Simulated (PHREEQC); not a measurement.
Consider water at 25 °C with 0.013 mol/kgw KI and 9.7e-05 mol/kgw MgSO4. Closed to the air; pH follows from the charge balance.

Equilibrium calculation in PHREEQC: ion-association model, wateq4f.dat.

Each row changes one thing in this solution. This is a speciation only: nothing precipitates in the calculation.

| case | pH | HSO4- (mol/kgw) |
|---|---|---|
| as made | 6.99 | 6.40e-10 |
| KI replaced by KNO3 at the same molality | 6.99 | 6.40e-10 |
| KI from 0.013 to 0.0065 mol/kgw | 6.99 | 7.09e-10 |
| MgSO4 replaced by Rb2SO4 at the same molality | 7.00 | 6.39e-10 |
| MgSO4 replaced by NH4HSO4 at the same molality | 4.06 | 5.49e-7 |
| temperature from 25 to 50 °C | 6.63 | 2.56e-9 |
| KI left out | 7.00 | 8.77e-10 |

Species that the database lacks are ignored. At this temperature some constants are extrapolated from 25 °C, and those without enthalpy data are left unchanged.
